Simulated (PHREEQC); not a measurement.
Consider water at 48 °C with 5.8 mmol/kgw NaHS, 11.4 mmol/kgw NaOH and 0.0082 mmol/kgw NaAsO2. Closed to the air; pH follows from the charge balance.

Computed with PHREEQC (ion-association model, wateq4f.dat).

| Property | Value |
|---|---|
| pH | 11.29 |
| ionic strength | 0.0180 mol/kgw |
| total alkalinity | 17.2 meq/kg |

```json
[
 {"species": "Na+", "molality": "0.0172", "activity": "0.0150", "log γ": "-0.059"},
 {"species": "OH-", "molality": "0.0106", "activity": "0.00923", "log γ": "-0.062"},
 {"species": "HS-", "molality": "0.00503", "activity": "0.00436", "log γ": "-0.062"},
 {"species": "S-2", "molality": "0.000763", "activity": "0.000446", "log γ": "-0.233"},
 {"species": "H2AsO3-", "molality": "6.08e-6", "activity": "5.29e-6", "log γ": "-0.060"},
 {"species": "AsS(OH)(HS)-", "molality": "2.09e-6", "activity": "1.83e-6", "log γ": "-0.058"},
 {"species": "H2S", "molality": "1.12e-7", "activity": "1.12e-7", "log γ": "0.002"},
 {"species": "H3AsO3", "molality": "1.72e-8", "activity": "1.72e-8", "log γ": "0.002"},
 {"species": "HAsO3-2", "molality": "9.04e-9", "activity": "5.20e-9", "log γ": "-0.240"}
]
```

Precipitation was switched off in this run. Complexes and solids missing from the database can't appear. Constants without temperature data keep their 25 °C values here. The database's pK near 12.9 for HS-/S-2 is now thought far too low, so its S-2 is overstated. The polysulfide entries of wateq4f.dat were taken out for this run.
